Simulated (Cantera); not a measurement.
Cantera run:

```python
import numpy as np
import cantera as ct

gas_names = [...]  # 121 gases of nasa_gas.yaml made of Al, C, H, O
cond_names = """
    AL(cr) AL(L) AL2O3(a) AL2O3(L) C(gr) C6H6(L) C7H8(L) C8H18(L),n-octa H2O(s) H2O(L)
""".split()


# ... load() reads the species with a 1 bar reference pressure and builds the phases ...
atoms = {
    'Al': {'AL': 1},
    'CO2': {'C': 1, 'O': 2},
    'H2': {'H': 2},
}
top_T = {'C(gr)': 4500}  # K; cautious upper limits of use, not melting points


# ... equilibrate(T, P, feed) seeds the gas with the atoms and calls Mixture.equilibrate('TP', solver="vcs", rtol=1e-11, max_steps=5000) ...
results = []
P = 750  # Pa
for T in [600, 700, 800, 900, 1000, 1100, 1200, 1300, 1400, 1500, 1600, 1700]:
    for m in [16, 23, 33, 47, 67, 95, 130]:
        feed = {'Al': 1, 'CO2': 6.9, 'H2': m}  # mol
        mix = equilibrate(T, P, feed)
        results.append((T, P, feed, dict(zip(mix.species_names, mix.species_moles))))

for T, P, feed, n in results:
    print(f"{T:7g} {feed['H2']:10.4g}  " + (" + ".join(c for c in cond_names if n.get(c, 0) > 1e-12) or "gas only"))
```

Output:

```
    600         16  AL2O3(a) + C(gr)
    600         23  AL2O3(a) + C(gr)
    600         33  AL2O3(a)
    600         47  AL2O3(a)
    600         67  AL2O3(a)
    600         95  AL2O3(a)
    600        130  AL2O3(a)
    700         16  AL2O3(a) + C(gr)
    700         23  AL2O3(a) + C(gr)
    700         33  AL2O3(a) + C(gr)
    700         47  AL2O3(a) + C(gr)
    700         67  AL2O3(a)
    700         95  AL2O3(a)
    700        130  AL2O3(a)
    800         16  AL2O3(a)
    800         23  AL2O3(a)
    800         33  AL2O3(a)
    800         47  AL2O3(a)
    800         67  AL2O3(a)
    800         95  AL2O3(a)
    800        130  AL2O3(a)
    900         16  AL2O3(a)
    900         23  AL2O3(a)
    900         33  AL2O3(a)
    900         47  AL2O3(a)
    900         67  AL2O3(a)
    900         95  AL2O3(a)
    900        130  AL2O3(a)
   1000         16  AL2O3(a)
   1000         23  AL2O3(a)
   1000         33  AL2O3(a)
   1000         47  AL2O3(a)
   1000         67  AL2O3(a)
   1000         95  AL2O3(a)
   1000        130  AL2O3(a)
   1100         16  AL2O3(a)
   1100         23  AL2O3(a)
   1100         33  AL2O3(a)
   1100         47  AL2O3(a)
   1100         67  AL2O3(a)
   1100         95  AL2O3(a)
   1100        130  AL2O3(a)
   1200         16  AL2O3(a)
   1200         23  AL2O3(a)
   1200         33  AL2O3(a)
   1200         47  AL2O3(a)
   1200         67  AL2O3(a)
   1200         95  AL2O3(a)
   1200        130  AL2O3(a)
   1300         16  AL2O3(a)
   1300         23  AL2O3(a)
   1300         33  AL2O3(a)
   1300         47  AL2O3(a)
   1300         67  AL2O3(a)
   1300         95  AL2O3(a)
   1300        130  AL2O3(a)
   1400         16  AL2O3(a)
   1400         23  AL2O3(a)
   1400         33  AL2O3(a)
   1400         47  AL2O3(a)
   1400         67  AL2O3(a)
   1400         95  AL2O3(a)
   1400        130  AL2O3(a)
   1500         16  AL2O3(a)
   1500         23  AL2O3(a)
   1500         33  AL2O3(a)
   1500         47  AL2O3(a)
   1500         67  AL2O3(a)
   1500         95  AL2O3(a)
   1500        130  AL2O3(a)
   1600         16  AL2O3(a)
   1600         23  AL2O3(a)
   1600         33  AL2O3(a)
   1600         47  AL2O3(a)
   1600         67  AL2O3(a)
   1600         95  AL2O3(a)
   1600        130  AL2O3(a)
   1700         16  AL2O3(a)
   1700         23  AL2O3(a)
   1700         33  AL2O3(a)
   1700         47  AL2O3(a)
   1700         67  AL2O3(a)
   1700         95  AL2O3(a)
   1700        130  AL2O3(a)
```

Method: chemical equilibrium by Gibbs-energy minimisation in Cantera with the NASA 1993 tables (ideal gas, pure condensed phases).
